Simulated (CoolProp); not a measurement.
Diethyl ether at 293.15 K and 0.0113 MPa is throttled through a valve to 0.00536 MPa with no heat exchange. Each further row changes one setting.

The numbers come from the reference Helmholtz-energy equation of state, Thol 2014 in CoolProp.

```
case                         temperature change (K)  final density (kg/m³)
---------------------------  ----------------------  ---------------------
as stated                                      -0.3                  0.164
outlet pressure 0.00161 MPa                    -0.4                 0.0491
outlet pressure 0.00697 MPa                    -0.2                  0.213
```
